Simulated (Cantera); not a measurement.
A Cantera script and what it prints.

```python
import numpy as np
import cantera as ct

gas_names = [...]  # 123 gases of nasa_gas.yaml made of C, H, O, Si
cond_names = """
    C(gr) C6H6(L) C7H8(L) C8H18(L),n-octa H2O(s) H2O(L) Si(cr) Si(L) SiC(b) SiO2(Lqz) SiO2(hqz) SiO2(L)
""".split()


# ... load() reads the species with a 1 bar reference pressure and builds the phases ...
atoms = {
    'HMDSO': {'Si': 2, 'C': 6, 'H': 18, 'O': 1},
    'CO2': {'C': 1, 'O': 2},
}
top_T = {'C(gr)': 4500, 'SiC(b)': 3050}  # K; cautious upper limits of use, not melting points


# ... equilibrate(T, P, feed) seeds the gas with the atoms and calls Mixture.equilibrate('TP', solver="vcs", rtol=1e-11, max_steps=5000) ...
results = []
P = 11  # Pa
for T in [1475, 1525, 1575, 1625, 1675, 1725, 1775, 1825, 1875, 1925, 1975]:
    for m in [2.6, 3, 3.5, 4.1, 4.7, 5.5, 6.4, 7.4, 8.6, 10, 12]:
        feed = {'HMDSO': 1, 'CO2': m}  # mol
        mix = equilibrate(T, P, feed)
        results.append((T, P, feed, dict(zip(mix.species_names, mix.species_moles))))

for T, P, feed, n in results:
    print(f"{T:7g} {feed['CO2']:10.4g}  " + (" + ".join(c for c in cond_names if n.get(c, 0) > 1e-12) or "gas only"))
```

It prints:

```
   1475        2.6  C(gr) + SiC(b)
   1475          3  C(gr) + SiC(b)
   1475        3.5  SiC(b)
   1475        4.1  SiC(b)
   1475        4.7  SiC(b)
   1475        5.5  SiC(b)
   1475        6.4  SiC(b)
   1475        7.4  SiO2(hqz)
   1475        8.6  SiO2(hqz)
   1475         10  SiO2(hqz)
   1475         12  SiO2(hqz)
   1525        2.6  C(gr) + SiC(b)
   1525          3  C(gr) + SiC(b)
   1525        3.5  SiC(b)
   1525        4.1  SiC(b)
   1525        4.7  SiC(b)
   1525        5.5  SiC(b)
   1525        6.4  SiC(b)
   1525        7.4  SiO2(hqz)
   1525        8.6  SiO2(hqz)
   1525         10  SiO2(hqz)
   1525         12  SiO2(hqz)
   1575        2.6  C(gr) + SiC(b)
   1575          3  C(gr) + SiC(b)
   1575        3.5  SiC(b)
   1575        4.1  SiC(b)
   1575        4.7  SiC(b)
   1575        5.5  SiC(b)
   1575        6.4  SiC(b)
   1575        7.4  SiO2(hqz)
   1575        8.6  SiO2(hqz)
   1575         10  SiO2(hqz)
   1575         12  SiO2(hqz)
   1625        2.6  C(gr) + SiC(b)
   1625          3  C(gr) + SiC(b)
   1625        3.5  SiC(b)
   1625        4.1  SiC(b)
   1625        4.7  SiC(b)
   1625        5.5  SiC(b)
   1625        6.4  SiC(b)
   1625        7.4  SiO2(hqz)
   1625        8.6  SiO2(hqz)
   1625         10  SiO2(hqz)
   1625         12  SiO2(hqz)
   1675        2.6  C(gr) + SiC(b)
   1675          3  C(gr) + SiC(b)
   1675        3.5  SiC(b)
   1675        4.1  SiC(b)
   1675        4.7  SiC(b)
   1675        5.5  SiC(b)
   1675        6.4  SiC(b)
   1675        7.4  SiO2(hqz)
   1675        8.6  SiO2(hqz)
   1675         10  SiO2(hqz)
   1675         12  SiO2(hqz)
   1725        2.6  C(gr) + SiC(b)
   1725          3  C(gr) + SiC(b)
   1725        3.5  SiC(b)
   1725        4.1  SiC(b)
   1725        4.7  SiC(b)
   1725        5.5  SiC(b)
   1725        6.4  SiC(b)
   1725        7.4  gas only
   1725        8.6  SiO2(L)
   1725         10  SiO2(L)
   1725         12  SiO2(L)
   1775        2.6  C(gr) + SiC(b)
   1775          3  C(gr) + SiC(b)
   1775        3.5  SiC(b)
   1775        4.1  SiC(b)
   1775        4.7  SiC(b)
   1775        5.5  SiC(b)
   1775        6.4  SiC(b)
   1775        7.4  gas only
   1775        8.6  gas only
   1775         10  SiO2(L)
   1775         12  SiO2(L)
   1825        2.6  C(gr) + SiC(b)
   1825          3  C(gr) + SiC(b)
   1825        3.5  SiC(b)
   1825        4.1  SiC(b)
   1825        4.7  SiC(b)
   1825        5.5  SiC(b)
   1825        6.4  SiC(b)
   1825        7.4  gas only
   1825        8.6  gas only
   1825         10  gas only
   1825         12  SiO2(L)
   1875        2.6  C(gr) + SiC(b)
   1875          3  C(gr) + SiC(b)
   1875        3.5  SiC(b)
   1875        4.1  SiC(b)
   1875        4.7  SiC(b)
   1875        5.5  SiC(b)
   1875        6.4  SiC(b)
   1875        7.4  gas only
   1875        8.6  gas only
   1875         10  gas only
   1875         12  gas only
   1925        2.6  C(gr) + SiC(b)
   1925          3  C(gr) + SiC(b)
   1925        3.5  SiC(b)
   1925        4.1  SiC(b)
   1925        4.7  SiC(b)
   1925        5.5  SiC(b)
   1925        6.4  gas only
   1925        7.4  gas only
   1925        8.6  gas only
   1925         10  gas only
   1925         12  gas only
   1975        2.6  C(gr) + SiC(b)
   1975          3  C(gr) + SiC(b)
   1975        3.5  SiC(b)
   1975        4.1  SiC(b)
   1975        4.7  SiC(b)
   1975        5.5  SiC(b)
   1975        6.4  gas only
   1975        7.4  gas only
   1975        8.6  gas only
   1975         10  gas only
   1975         12  gas only
```

Cantera equilibrium calculation (NASA polynomials, part measured and part estimated; ideal gas, pure solids and liquids). The feed counts by its element totals alone. The tables hold silica as quartz up to 1696 K and as liquid above; real silica turns to tridymite and cristobalite and melts near 1996 K.
